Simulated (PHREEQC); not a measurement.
PHREEQC input (ion-association model, phreeqc.dat):

```
SOLUTION 1
  temp 25
  units mol/kgw
  pH 7 charge
  S(6) 0.00206
  Mn(2) 0.0017
  Mg 0.00036
  C(4) 0.00013
  Na 0.00013
END
```

Output (species under 1e-12 mol/kgw left out):

```
Initial solution 1.

-----------------------------Solution composition------------------------------

	Elements           Molality       Moles

	C(4)              1.300e-04   1.300e-04
	Mg                3.600e-04   3.600e-04
	Mn(2)             1.700e-03   1.700e-03
	Na                1.300e-04   1.300e-04
	S(6)              2.060e-03   2.060e-03

----------------------------Description of solution----------------------------

                                       pH  =   7.357      Charge balance
                                       pe  =   4.000
    Specific Conductance (µS/cm,  25°C)  = 422
                        Density (g/cm³)  =   0.99735
                               Volume (L)  =   1.00296
                        Activity of water  =   1.000
                 Ionic strength (mol/kgw)  =   7.161e-03
                       Mass of water (kg)  =   1.000e+00
                 Total alkalinity (eq/kg)  =   1.300e-04
                       Total CO2 (mol/kg)  =   1.300e-04
                       Temperature (°C)  =  25.00
                  Electrical balance (eq)  =   1.629e-11
 Percent error, 100*(Cat-|An|)/(Cat+|An|)  =   0.00
                               Iterations  =   6
                                  Total H  = 1.110125e+02
                                  Total O  = 5.551484e+01

----------------------------Distribution of species----------------------------

                                               Log       Log       Log    mole V
   Species          Molality    Activity  Molality  Activity     Gamma  cm³/mol

   OH-             2.523e-07   2.305e-07    -6.598    -6.637    -0.039     -4.05
   H+              4.755e-08   4.391e-08    -7.323    -7.357    -0.035      0.00
   H2O             5.551e+01   9.999e-01     1.744    -0.000     0.000     18.07
C(4)          1.300e-04
   HCO3-           1.026e-04   9.411e-05    -3.989    -4.026    -0.038     24.75
   MnHCO3+         9.458e-06   8.668e-06    -5.024    -5.062    -0.038     (0)
   CO2             9.277e-06   9.292e-06    -5.033    -5.032     0.001     34.43
   MnCO3           8.237e-06   8.250e-06    -5.084    -5.084     0.001     (0)
   MgHCO3+         2.550e-07   2.332e-07    -6.594    -6.632    -0.039      5.52
   CO3-2           1.420e-07   1.005e-07    -6.848    -6.998    -0.150     -5.07
   MgCO3           2.027e-08   2.031e-08    -7.693    -7.692     0.001    -17.09
   NaHCO3          6.251e-09   6.262e-09    -8.204    -8.203     0.001      1.80
   NaCO3-          2.421e-10   2.214e-10    -9.616    -9.655    -0.039     -0.95
   (CO2)2          1.582e-12   1.585e-12   -11.801   -11.800     0.001     68.87
Mg            3.600e-04
   Mg+2            2.979e-04   2.117e-04    -3.526    -3.674    -0.148    -21.66
   MgSO4           6.178e-05   6.188e-05    -4.209    -4.208     0.001      5.84
   MgHCO3+         2.550e-07   2.332e-07    -6.594    -6.632    -0.039      5.52
   MgCO3           2.027e-08   2.031e-08    -7.693    -7.692     0.001    -17.09
   MgOH+           1.904e-08   1.751e-08    -7.720    -7.757    -0.037     (0)
Mn(2)         1.700e-03
   Mn+2            1.453e-03   1.033e-03    -2.838    -2.986    -0.148    -20.05
   MnSO4           2.287e-04   2.291e-04    -3.641    -3.640     0.001     22.54
   MnHCO3+         9.458e-06   8.668e-06    -5.024    -5.062    -0.038     (0)
   MnCO3           8.237e-06   8.250e-06    -5.084    -5.084     0.001     (0)
   MnOH+           6.600e-07   6.049e-07    -6.180    -6.218    -0.038     (0)
Na            1.300e-04
   Na+             1.292e-04   1.183e-04    -3.889    -3.927    -0.038     -1.40
   NaSO4-          8.060e-07   7.393e-07    -6.094    -6.131    -0.038     14.19
   NaHCO3          6.251e-09   6.262e-09    -8.204    -8.203     0.001      1.80
   NaCO3-          2.421e-10   2.214e-10    -9.616    -9.655    -0.039     -0.95
S(6)          2.060e-03
   SO4-2           1.769e-03   1.247e-03    -2.752    -2.904    -0.152     14.71
   MnSO4           2.287e-04   2.291e-04    -3.641    -3.640     0.001     22.54
   MgSO4           6.178e-05   6.188e-05    -4.209    -4.208     0.001      5.84
   NaSO4-          8.060e-07   7.393e-07    -6.094    -6.131    -0.038     14.19
   HSO4-           5.819e-09   5.323e-09    -8.235    -8.274    -0.039     40.33

------------------------------Saturation indices-------------------------------

  Phase               SI** log IAP   log K(298 K,   1 atm)

  CO2(g)           -3.56     -5.03   -1.47  CO2
  H2(g)           -22.76    -25.86   -3.10  H2
  H2O(g)           -1.50     -0.00    1.50  H2O
  Hausmannite      -3.13     57.90   61.03  Mn3O4
  Manganite        -2.25     23.09   25.34  MnOOH
  O2(g)           -37.76    -40.65   -2.89  O2
  Pyrochroite      -3.47     11.73   15.20  Mn(OH)2
  Pyrolusite       -6.94     34.44   41.38  MnO2:H2O
  Rhodochrosite     1.15     -9.98  -11.13  MnCO3

**For a gas, SI = log10(fugacity). Fugacity = pressure * phi / 1 atm.
  For ideal gases, phi = 1.
```

Precipitation was switched off in this run. Saturation is exceeded, for instance for Rhodochrosite; the values hold only as long as no solid forms. Species that the database lacks are ignored. Rows of some solids may be left out of the saturation table. The pe isn't typed and stays at its default of 4, so the indices of metals, sulfur and redox gases mean little.
